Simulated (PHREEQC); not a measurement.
Model water analysis in mg/L, 62 °C, pH 3.98, pe 9.3:

```csv
constituent,mg/L
Na,37
K,38.3
Ca,206
Mg,15
Cl,123
S(6) as SO4,640
Fe(3),55.6
Ba,1.07
Zn,1.08
```

Valence states are taken as typed.

All values are PHREEQC results (ion-association model, phreeqc.dat), not measurements.

Problem. The ionic strength comes out as 0.0221 mol/kgw. What activity coefficients do K+, Mg+2, Ba+2, Cl-, CaHSO4+ get?

Solution. K+ 0.85, Mg+2 0.56, Ba+2 0.54, Cl- 0.85, CaHSO4+ 0.86.

This is a speciation only: nothing precipitates in the calculation. Examples of supersaturated solids here: Jarosite-K, Barite. Others may be too. Species that the database lacks are ignored. Constants without temperature data keep their 25 °C values here.
